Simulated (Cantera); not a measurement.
Cantera run:

```python
import numpy as np
import cantera as ct

gas_names = """
    H NH3 H2O NO
""".split()
cond_names = """
    Cr2O3(s) Cr2O3(L) Cr2N(s) CrN(s)
""".split()


# ... load() reads the species with a 1 bar reference pressure and builds the phases ...
species = {s.name: s for s in load("nasa_gas.yaml", gas_names) + load("nasa_condensed.yaml", cond_names)}
# Each term lists the table entries of one substance; the one whose range holds T is used.
reactions = {
    '3 H(g) + Cr2O3 + NH3(g) = Cr2N + 3 H2O(g)':
        [(-3, ['H']), (-1, ['Cr2O3(s)', 'Cr2O3(L)']), (-1, ['NH3']), (1, ['Cr2N(s)']), (3, ['H2O'])],
    '10 CrN + 3 H2O(g) = 3 NO(g) + 5 Cr2N + 2 NH3(g)':
        [(-10, ['CrN(s)']), (-3, ['H2O']), (3, ['NO']), (5, ['Cr2N(s)']), (2, ['NH3'])],
}


def pick(names, T):
    return next(species[n] for n in names if species[n].thermo.min_temp <= T <= species[n].thermo.max_temp)


results = []
for label, terms in reactions.items():
    print(label)
    print("     T/K   dH/kJ  dS/(J/K)   dG/kJ   log10 K")
    for T in [350, 500, 650, 800, 950]:
        used = [(nu, pick(names, T)) for nu, names in terms]
        dH = sum(nu * s.thermo.h(T) for nu, s in used) / 1e6
        dS = sum(nu * s.thermo.s(T) for nu, s in used) / 1e3
        dG = dH - T * dS / 1e3
        logK = -dG * 1e6 / (ct.gas_constant * T * np.log(10))
        results.append((label, T, dH, dS, dG, logK, [s.name for _, s in used]))
        print(f"{T:8g} {dH:8.1f} {dS:8.1f} {dG:8.1f} {logK:8.2f}")
```

It prints:

```
3 H(g) + Cr2O3 + NH3(g) = Cr2N + 3 H2O(g)
     T/K   dH/kJ  dS/(J/K)   dG/kJ   log10 K
     350   -326.4      7.0   -328.9    49.08
     500   -332.4     -7.2   -328.8    34.35
     650   -338.1    -17.2   -326.9    26.27
     800   -343.8    -25.1   -323.7    21.14
     950   -349.1    -31.1   -319.5    17.57
10 CrN + 3 H2O(g) = 3 NO(g) + 5 Cr2N + 2 NH3(g)
     T/K   dH/kJ  dS/(J/K)   dG/kJ   log10 K
     350   1447.4    387.3   1311.8  -195.78
     500   1438.6    365.8   1255.6  -131.17
     650   1434.0    357.8   1201.4   -96.55
     800   1431.6    354.4   1148.1   -74.96
     950   1431.6    354.3   1095.0   -60.20
```

Cantera with NASA thermochemical tables; ideal gases at 1 bar, condensed phases pure. Condensed species are held in their standard states even where they would react or evaporate.
